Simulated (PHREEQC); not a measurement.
1.1 g of hydrous ferric oxide (600 m²/g; 0.2 weak and 0.005 strong sites per Fe, Dzombak-Morel constants, diffuse double layer) in 1 kg of water with 0.005 mol/kgw of an inert sodium salt and 1.8e-05 mol CdCl2 and 0.0041 mol MgCl2, at 25 °C; the pH is set by adding NaOH or the inert anion's acid. Oxygen alone is held at its pressure in air (log pO2 = -0.68). CO2 from the air is kept out. Precipitation was switched off in this run.

Base run: PHREEQC, ion-association model, wateq4f.dat. Each further column changes one thing. The table gives Cd sorbed (%).

```
pH   base  no electrostatic term (-no_edl)  background salt from 0.005 to 0.0005 mol/kgw  oxide from 1.1 to 5.5 g/kgw  0.0013 mol/kgw CuSO4 added
---  ----  -------------------------------  --------------------------------------------  ---------------------------  --------------------------
3     0.0                              0.0                                           0.0                          0.0                         0.0
3.5   0.0                              0.0                                           0.0                          0.0                         0.0
4     0.0                              0.0                                           0.0                          0.1                         0.0
5     1.4                              3.6                                           1.4                          6.9                         0.0
5.5   9.6                             25.7                                           9.4                         35.1                         0.2
6    42.3                             74.0                                          41.9                         80.0                         0.9
6.5  83.3                             96.0                                          83.2                         96.9                         4.6
7    97.2                             99.4                                          97.3                         99.6                        16.2
8    99.8                            100.0                                          99.8                        100.0                        54.0
8.5  99.9                            100.0                                          99.9                        100.0                        71.6
9    99.9                            100.0                                          99.9                        100.0                        87.0
```

The oxide is taken as insoluble; below pH 4 it would dissolve. In at least one series the solution becomes supersaturated in solids that the run did not let form, among them Cu(OH)2, Brochantite, Antlerite, Atacamite. The database's constant for dissolved Cu(OH)2 is higher than later reviews accept.
